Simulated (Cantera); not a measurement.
A freely propagating, adiabatic, planar premixed flame of 8.34 % C2H4, 19.3 % O2, 72.4 % N2, equivalence ratio 1.3, unburnt at 300 K and 0.908 atm; mixture-averaged transport, grid criteria slope 0.08 and curve 0.16, no radiation.

Detailed kinetics in Cantera: GRI-Mech 3.0 (53 species, 325 reactions). GRI-Mech 3.0 was tuned for natural gas; its chemistry of ethylene as a main component is partial and can be far from experiment. Burning velocities carry a grid error of a few per cent, more on coarse grids.

x: mole fraction of selected species; z is measured from the peak of heat release.

```
z (mm)   T (K)  u (m/s)    x C2H4     x O2      x CO    x HCN       x O      x H2
-------  -----  -------  --------  -------  --------  -------  --------  --------
-0.747     300    0.923    0.0834    0.193   5.48e-7    <1e-8     <1e-8  0.000417
-0.498     300    0.924    0.0833    0.192   5.08e-6    <1e-8     <1e-8   0.00134
-0.374     302    0.930    0.0831    0.192   4.82e-5    <1e-8     <1e-8   0.00321
-0.249     319    0.990    0.0825    0.190  0.000680  1.15e-8     <1e-8   0.00838
-0.125     676     2.15    0.0697    0.163    0.0176  7.05e-7   4.51e-6    0.0210
-0.0623   1154     3.74    0.0451    0.120    0.0485  2.67e-6  0.000103    0.0282
0         1586     5.25    0.0174   0.0741    0.0842  7.01e-6  0.000551    0.0333
0.0623    1860     6.23   0.00328   0.0409     0.106  1.33e-5   0.00124    0.0334
0.125     1990     6.68  0.000304   0.0222     0.111  1.54e-5   0.00212    0.0305
0.249     2054     6.87       [?]      [?]       [?]      [?]       [?]    0.0275
0.498     2087     6.93     <1e-8  0.00505    0.0894  1.13e-6   0.00277    0.0286
0.996     2124     7.03     <1e-8      [?]    0.0863      [?]       [?]    0.0291
1.99      2170     7.16     <1e-8  0.00289    0.0858    <1e-8   0.00160    0.0286
```

Problem. Fill in the missing entries.

Solution. 
- 0.249, x C2H4: 8.48e-7
- 0.249, x O2: 0.00910
- 0.249, x CO: 0.100
- 0.249, x HCN: 7.64e-6
- 0.249, x O: 0.00301
- 0.996, x O2: 0.00389
- 0.996, x HCN: 5.30e-8
- 0.996, x O: 0.00224
